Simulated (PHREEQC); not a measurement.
Part of a PHREEQC output (ion-association model, phreeqc.dat) (species under 1e-09 mol/kgw left out):

```
Initial solution 1.

-----------------------------Solution composition------------------------------

	Elements           Molality       Moles

	C(4)              6.200e-05   6.200e-05
	K                 2.200e-02   2.200e-02
	N(-3)             1.100e-03   1.100e-03
	Na                1.240e-04   1.240e-04
	Si                1.100e-02   1.100e-02

----------------------------Description of solution----------------------------

                                       pH  =  12.105      Charge balance
                                       pe  =   4.000
    Specific Conductance (µS/cm,  20°C)  = 2923
                        Density (g/cm³)  =   0.99984
                               Volume (L)  =   1.00226
                        Activity of water  =   0.999
                 Ionic strength (mol/kgw)  =   2.312e-02
                       Mass of water (kg)  =   1.000e+00
                 Total alkalinity (eq/kg)  =   2.322e-02
                       Total CO2 (mol/kg)  =   6.200e-05
                       Temperature (°C)  =  20.00
                  Electrical balance (eq)  =   1.410e-14
 Percent error, 100*(Cat-|An|)/(Cat+|An|)  =   0.00
                               Iterations  =   9
                                  Total H  = 1.110580e+02
                                  Total O  = 5.556053e+01

----------------------------Distribution of species----------------------------

                                               Log       Log       Log    mole V
   Species          Molality    Activity  Molality  Activity     Gamma  cm³/mol

   OH-             1.012e-02   8.707e-03    -1.995    -2.060    -0.065     -4.20
   H2O             5.551e+01   9.992e-01     1.744    -0.000     0.000     18.05
C(4)          6.200e-05
   CO3-2           6.119e-05   3.502e-05    -4.213    -4.456    -0.242     -5.29
   HCO3-           7.510e-07   6.532e-07    -6.124    -6.185    -0.061     24.44
   NaCO3-          6.270e-08   5.421e-08    -7.203    -7.266    -0.063     -1.33
K             2.200e-02
   K+              2.200e-02   1.894e-02    -1.658    -1.723    -0.065      8.94
N(-3)         1.100e-03
   NH3             1.097e-03   1.103e-03    -2.960    -2.957     0.002     24.19
   NH4+            2.551e-06   2.179e-06    -5.593    -5.662    -0.068     17.89
Na            1.240e-04
   Na+             1.239e-04   1.074e-04    -3.907    -3.969    -0.062     -1.59
   NaCO3-          6.270e-08   5.421e-08    -7.203    -7.266    -0.063     -1.33
Si            1.100e-02
   H3SiO4-         1.001e-02   8.637e-03    -2.000    -2.064    -0.064     27.94
   H2SiO4-2        9.343e-04   5.347e-04    -3.030    -3.272    -0.242     (0)
   H4SiO4          5.478e-05   5.508e-05    -4.261    -4.259     0.002     52.53

------------------------------Saturation indices-------------------------------

  Phase               SI** log IAP   log K(293 K,   1 atm)

  Chalcedony       -0.65     -4.26   -3.61  SiO2
  CO2(g)          -10.50    -11.91   -1.41  CO2
  H2(g)           -32.25    -35.34   -3.09  H2
  H2O(g)           -1.63     -0.00    1.63  H2O
  NH3(g)           -4.86     -2.96    1.90  NH3
  O2(g)           -20.49    -23.35   -2.85  O2
  Quartz           -0.20     -4.26   -4.06  SiO2
  SiO2(a)          -1.50     -4.26   -2.75  SiO2

**For a gas, SI = log10(fugacity). Fugacity = pressure * phi / 1 atm.
  For ideal gases, phi = 1.
```

What share of the C does its main species hold, and what mean charge does dissolved C carry?

CO3-2 holds 99 % of the C; over all its species the charge per C is -1.99.

No solid was allowed to form. Rows of some solids may be left out of the saturation table. The pe isn't typed and stays at its default of 4, so the indices of metals, sulfur and redox gases mean little. The printed conductance leaves out ions that have no diffusion coefficient in the database.
